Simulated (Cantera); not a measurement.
A perfectly stirred reactor is fed with C2H4 : O2 : N2 = 1 : 5.36 : 20.1 (molar parts), at 2.20 bar; it is adiabatic with a 600 K inlet, and is followed from long to short residence time, starting on the burning branch (τ in s: 0.2, 0.067, 0.023, 0.0078, 0.0026, 0.00089, 0.0003, 0.0001, 3.5e-05).

Cantera simulation using GRI-Mech 3.0 (53 species, 325 reactions); the numbers are that mechanism's predictions, not measurements. GRI-Mech 3.0 was tuned for natural gas; its chemistry of ethylene as a main component is partial and can be far from experiment.

Task: What does this change do: inlet temperature 600 to 373 K?

Result: 
| quantity | before | after |
|---|---|---|
| blow-out, bracketed by the residence times tried | burning at 35.0 µs, the shortest tried | burning at 0.100 ms, out at 35.0 µs |
| x(C2H4) at τ = 0.200 s | 1.22e-6 | 2.76e-6 |
| x(O2) at τ = 0.200 s | 0.0888 | 0.0891 |
| x(H2) at τ = 0.200 s | 5.17e-5 | 2.56e-5 |
| x(HCN) at τ = 0.200 s | 9.18e-9 | 2.88e-9 |
| x(NO) at τ = 0.200 s | 0.000268 | 2.93e-5 |
| x(C2H4) at τ = 2.60 ms | 2.27e-5 | 3.77e-5 |
| x(O2) at τ = 2.60 ms | 0.0895 | 0.0899 |
| x(H2) at τ = 2.60 ms | 0.000460 | 0.000359 |
| x(HCN) at τ = 2.60 ms | 1.92e-8 | 1.11e-8 |
| x(NO) at τ = 2.60 ms | 4.23e-5 | 1.24e-5 |
